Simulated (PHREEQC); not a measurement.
Part of a PHREEQC output (ion-association model, wateq4f.dat) (species under 1e-09 mol/kgw left out):

```
Initial solution 1.

-----------------------------Solution composition------------------------------

	Elements           Molality       Moles

	B                 7.400e-04   7.400e-04
	Cl                1.710e-02   1.710e-02
	Cu(2)             2.500e-01   2.500e-01
	F                 2.960e-03   2.960e-03
	Na                1.710e-02   1.710e-02
	S(6)              2.500e-01   2.500e-01

----------------------------Description of solution----------------------------

                                       pH  =   3.347      Charge balance
                                       pe  =   4.000
                        Activity of water  =   0.993
                 Ionic strength (mol/kgw)  =   4.853e-01
                       Mass of water (kg)  =   1.000e+00
                 Total alkalinity (eq/kg)  =  -2.960e-03
                       Temperature (°C)  =  28.00
                  Electrical balance (eq)  =   5.782e-12
 Percent error, 100*(Cat-|An|)/(Cat+|An|)  =   0.00
                               Iterations  =  15
                                  Total H  = 1.110174e+02
                                  Total O  = 5.650834e+01

----------------------------Distribution of species----------------------------

                                               Log       Log       Log    mole V
   Species          Molality    Activity  Molality  Activity     Gamma  cm³/mol

   H+              5.878e-04   4.494e-04    -3.231    -3.347    -0.117      0.00
   H2O             5.551e+01   9.931e-01     1.744    -0.003     0.000     18.08
B             7.400e-04
   H3BO3           6.888e-04   7.702e-04    -3.162    -3.113     0.049     (0)
   BF2(OH)2-       2.294e-05   1.360e-05    -4.639    -4.866    -0.227     (0)
   BF4-            1.763e-05   1.045e-05    -4.754    -4.981    -0.227     (0)
   BF3OH-          1.017e-05   6.031e-06    -4.993    -5.220    -0.227     (0)
   BF(OH)3-        5.035e-07   2.985e-07    -6.298    -6.525    -0.227     (0)
   H2BO3-          1.756e-09   1.041e-09    -8.755    -8.982    -0.227     (0)
Cl            1.710e-02
   Cl-             1.567e-02   1.010e-02    -1.805    -1.996    -0.191     (0)
   CuCl+           1.416e-03   9.223e-04    -2.849    -3.035    -0.186     (0)
   CuCl2           4.619e-06   5.165e-06    -5.335    -5.287     0.049     (0)
Cu(2)         2.500e-01
   CuSO4           1.307e-01   1.461e-01    -0.884    -0.835     0.049     (0)
   Cu+2            1.172e-01   2.934e-02    -0.931    -1.533    -0.602     (0)
   CuCl+           1.416e-03   9.223e-04    -2.849    -3.035    -0.186     (0)
   CuF+            7.078e-04   5.177e-04    -3.150    -3.286    -0.136     (0)
   CuCl2           4.619e-06   5.165e-06    -5.335    -5.287     0.049     (0)
   CuOH+           9.958e-07   6.484e-07    -6.002    -6.188    -0.186     (0)
   Cu2(OH)2+2      8.634e-07   2.470e-07    -6.064    -6.607    -0.543     (0)
   Cu(OH)2         2.677e-09   2.994e-09    -8.572    -8.524     0.049     (0)
F             2.960e-03
   F-              1.489e-03   9.437e-04    -2.827    -3.025    -0.198     (0)
   CuF+            7.078e-04   5.177e-04    -3.150    -3.286    -0.136     (0)
   HF              6.005e-04   6.715e-04    -3.222    -3.173     0.049     (0)
   BF2(OH)2-       2.294e-05   1.360e-05    -4.639    -4.866    -0.227     (0)
   BF4-            1.763e-05   1.045e-05    -4.754    -4.981    -0.227     (0)
   BF3OH-          1.017e-05   6.031e-06    -4.993    -5.220    -0.227     (0)
   NaF             5.225e-06   5.843e-06    -5.282    -5.233     0.049     (0)
   HF2-            3.923e-06   2.486e-06    -5.406    -5.605    -0.198     (0)
   H2F2            9.425e-07   1.054e-06    -6.026    -5.977     0.049     (0)
   BF(OH)3-        5.035e-07   2.985e-07    -6.298    -6.525    -0.227     (0)
Na            1.710e-02
   Na+             1.520e-02   1.076e-02    -1.818    -1.968    -0.150     (0)
   NaSO4-          1.897e-03   1.313e-03    -2.722    -2.882    -0.160     (0)
   NaF             5.225e-06   5.843e-06    -5.282    -5.233     0.049     (0)
S(6)          2.500e-01
   CuSO4           1.307e-01   1.461e-01    -0.884    -0.835     0.049     (0)
   SO4-2           1.158e-01   2.390e-02    -0.936    -1.622    -0.685     (0)
   NaSO4-          1.897e-03   1.313e-03    -2.722    -2.882    -0.160     (0)
   HSO4-           1.672e-03   1.116e-03    -2.777    -2.952    -0.176     (0)

------------------------------Saturation indices-------------------------------

  Phase               SI** log IAP   log K(301 K,   1 atm)

  Antlerite        -1.13      7.16    8.29  Cu3(OH)4SO4
  Atacamite        -2.23      4.97    7.20  Cu2(OH)3Cl
  Brochantite      -3.03     12.31   15.34  Cu4(OH)6SO4
  Chalcanthite     -0.54     -3.17   -2.63  CuSO4:5H2O
  Cu(OH)2          -3.37      5.16    8.53  Cu(OH)2
  CuF2             -6.87     -7.58   -0.72  CuF2
  CuF2:2H2O        -3.01     -7.59   -4.58  CuF2:2H2O
  CuOCuSO4         -9.27      2.01   11.27  CuO:CuSO4
  CuSO4            -6.03     -3.15    2.88  CuSO4
  H2(g)           -14.69    -17.86   -3.16  H2
  H2O(g)           -1.44     -0.00    1.43  H2O
  Halite           -5.55     -3.96    1.59  NaCl
  Langite          -4.19     12.31   16.50  Cu4(OH)6SO4:H2O
  Melanothallite   -9.16     -5.52    3.64  CuCl2
  Mirabilite       -4.61     -5.59   -0.98  Na2SO4:10H2O
  O2(g)           -52.80    -55.71   -2.91  O2
  Tenorite         -2.35      5.16    7.51  CuO
  Thenardite       -5.37     -5.56   -0.18  Na2SO4

**For a gas, SI = log10(fugacity). Fugacity = pressure * phi / 1 atm.
  For ideal gases, phi = 1.
```

### Question
What share of the B does its main species hold, and what mean charge does dissolved B carry?

### Answer
H3BO3 holds 93 % of the B; over all its species the charge per B is -0.07.

No solid was allowed to form. Species that the database lacks are ignored. Real BF4- forms and hydrolyses slowly; the run takes it at equilibrium. Rows of some solids may be left out of the saturation table. The pe isn't typed and stays at its default of 4, so the indices of metals, sulfur and redox gases mean little.
